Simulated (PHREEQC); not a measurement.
PHREEQC input (ion-association model, phreeqc.dat):

```
SOLUTION 1
  temp 20
  units mol/kgw
  pH 7 charge
  F 0.06716
  N(-3) 0.0614
  Si 0.0012
  Cl 0.02
END
```

Output:

```
Initial solution 1.

-----------------------------Solution composition------------------------------

	Elements           Molality       Moles

	Cl                2.000e-02   2.000e-02
	F                 6.716e-02   6.716e-02
	N(-3)             6.140e-02   6.140e-02
	Si                1.200e-03   1.200e-03

----------------------------Description of solution----------------------------

                                       pH  =   3.347      Charge balance
                                       pe  =   4.000
    Specific Conductance (µS/cm,  20°C)  = 6349
                        Density (g/cm³)  =   0.99960
                               Volume (L)  =   1.00355
                        Activity of water  =   0.998
                 Ionic strength (mol/kgw)  =   6.313e-02
                       Mass of water (kg)  =   1.000e+00
                 Total alkalinity (eq/kg)  =  -2.576e-02
                       Temperature (°C)  =  20.00
                  Electrical balance (eq)  =  -5.028e-12
 Percent error, 100*(Cat-|An|)/(Cat+|An|)  =  -0.00
                               Iterations  =  14
                                  Total H  = 1.112790e+02
                                  Total O  = 5.550622e+01

----------------------------Distribution of species----------------------------

                                               Log       Log       Log    mole V
   Species          Molality    Activity  Molality  Activity     Gamma  cm³/mol

   H+              5.323e-04   4.500e-04    -3.274    -3.347    -0.073      0.00
   OH-             1.905e-11   1.518e-11   -10.720   -10.819    -0.099     -4.06
   H2O             5.551e+01   9.976e-01     1.744    -0.001     0.000     18.05
Cl            2.000e-02
   Cl-             2.000e-02   1.601e-02    -1.699    -1.796    -0.097     18.10
F             6.716e-02
   F-              3.708e-02   2.955e-02    -1.431    -1.529    -0.099     -1.19
   HF              1.798e-02   1.824e-02    -1.745    -1.739     0.006     12.26
   HF2-            2.451e-03   1.983e-03    -2.611    -2.703    -0.092     22.01
   SiF6-2          1.200e-03   5.237e-04    -2.921    -3.281    -0.360     43.02
H(0)          2.972e-18
   H2              1.486e-18   1.508e-18   -17.828   -17.822     0.006     28.61
N(-3)         6.140e-02
   NH4+            6.140e-02   4.817e-02    -1.212    -1.317    -0.105     17.96
   NH3             4.197e-08   4.259e-08    -7.377    -7.371     0.006     24.19
O(0)          0.000e+00
   O2              0.000e+00   0.000e+00   -58.386   -58.380     0.006     29.98
Si            1.200e-03
   SiF6-2          1.200e-03   5.237e-04    -2.921    -3.281    -0.360     43.02
   H4SiO4          7.754e-12   7.868e-12   -11.110   -11.104     0.006     52.53
   H3SiO4-         2.685e-18   2.154e-18   -17.571   -17.667    -0.096     28.03
   H2SiO4-2        5.235e-28   2.328e-28   -27.281   -27.633    -0.352     (0)

------------------------------Saturation indices-------------------------------

  Phase               SI** log IAP   log K(293 K,   1 atm)

  Chalcedony       -7.49    -11.10   -3.61  SiO2
  H2(g)           -14.73    -17.82   -3.09  H2
  H2O(g)           -1.63     -0.00    1.63  H2O
  NH3(g)           -9.27     -7.37    1.90  NH3
  O2(g)           -55.53    -58.38   -2.85  O2
  Quartz           -7.05    -11.10   -4.06  SiO2
  SiO2(a)          -8.35    -11.10   -2.75  SiO2

**For a gas, SI = log10(fugacity). Fugacity = pressure * phi / 1 atm.
  For ideal gases, phi = 1.
```

This is a speciation only: nothing precipitates in the calculation. Complexes and solids missing from the database can't appear. SiF6-2 is the database's only silicon fluoride. Rows of some solids may be left out of the saturation table. The pe isn't typed and stays at its default of 4, so the indices of metals, sulfur and redox gases mean little. The printed conductance leaves out ions that have no diffusion coefficient in the database.
